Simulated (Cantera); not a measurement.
An adiabatic, constant-pressure homogeneous reactor starts with C₂H₄ : O₂ : N₂ = 1 : 7.89 : 29.7 (molar parts), equivalence ratio 0.38, at 1350 K and 14.0 bar. Integrator tolerance rtol = 1e-08.

Model: GRI-Mech 3.0 (53 species, 325 reactions), integrated in Cantera. GRI-Mech 3.0 was tuned for natural gas; its chemistry of ethylene as a main component is partial and can be far from experiment. The pressure lies above the range GRI-Mech 3.0 was tuned for (to about 10 atm).

Q: What does this change do: 1.1 parts H2 added?

A: 
```tsv
quantity	before	after
time of steepest temperature rise	51.8 µs	15.4 µs
temperature at 5.00 s	2225 K	2364 K
equilibrium temperature	2225 K	2364 K
x(C₂H₄) at 5.00 s	<1e-12 (gas-phase equilibrium <1e-12)	<1e-12 (gas-phase equilibrium <1e-12)
x(O₂) at 5.00 s	0.121 (gas-phase equilibrium 0.121)	0.104 (gas-phase equilibrium 0.104)
x(H) at 5.00 s	1.26e-5 (gas-phase equilibrium 1.26e-5)	4.98e-5 (gas-phase equilibrium 4.98e-5)
x(H₂O₂) at 5.00 s	2.41e-7 (gas-phase equilibrium 2.41e-7)	4.82e-7 (gas-phase equilibrium 4.82e-7)
x(CH₂O) at 5.00 s	<1e-12 (gas-phase equilibrium <1e-12)	<1e-12 (gas-phase equilibrium <1e-12)
x(C₂H₆) at 5.00 s	<1e-12 (gas-phase equilibrium <1e-12)	<1e-12 (gas-phase equilibrium <1e-12)
x(C₂H₂) at 5.00 s	<1e-12 (gas-phase equilibrium <1e-12)	<1e-12 (gas-phase equilibrium <1e-12)
```
